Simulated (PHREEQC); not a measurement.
Predominance of Mn at 25 °C: total Mn 7e-06 mol/kgw, in an inert sodium salt; pH is set by adding NaOH or an inert acid, and the ionic strength runs from 0.010 to 0.41 mol/kgw over the map. No CO2 enters from the air. The second axis is log10 of total C(4) in mol/kgw; Mn is present as Mn(2), closed to oxygen. Solids allowed: Rhodochrosite, Pyrochroite. Others were left out.  Each point names the form that holds most of the Mn.

Equilibrium calculation in PHREEQC: ion-association model, wateq4f.dat.

```
log total C(4) | pH from 2 to 12 in steps of 0.62
    -1 | 1 1 1 1 1 1 1 4 2 2 2 2 2 2 2 2 2
 -1.33 | 1 1 1 1 1 1 1 1 2 2 2 2 2 2 2 2 2
 -1.67 | 1 1 1 1 1 1 1 1 1 2 2 2 2 2 2 2 3
    -2 | 1 1 1 1 1 1 1 1 1 2 2 2 2 2 2 2 3
 -2.33 | 1 1 1 1 1 1 1 1 1 2 2 2 2 2 2 2 3
 -2.67 | 1 1 1 1 1 1 1 1 1 1 2 2 2 2 2 2 3
    -3 | 1 1 1 1 1 1 1 1 1 1 2 2 2 2 2 2 3
 -3.33 | 1 1 1 1 1 1 1 1 1 1 1 2 2 2 2 3 3
 -3.67 | 1 1 1 1 1 1 1 1 1 1 1 2 2 2 2 3 3
    -4 | 1 1 1 1 1 1 1 1 1 1 1 1 2 2 2 3 3
 -4.33 | 1 1 1 1 1 1 1 1 1 1 1 1 2 2 2 3 3
 -4.67 | 1 1 1 1 1 1 1 1 1 1 1 1 1 2 3 3 3
    -5 | 1 1 1 1 1 1 1 1 1 1 1 1 1 1 3 3 3
```

Key: 1 = Mn+2, 2 = Rhodochrosite (solid), 3 = Pyrochroite (solid), 4 = MnHCO3+.

Phases and species missing from the database can't appear, and slow reactions may keep a real system off this map.
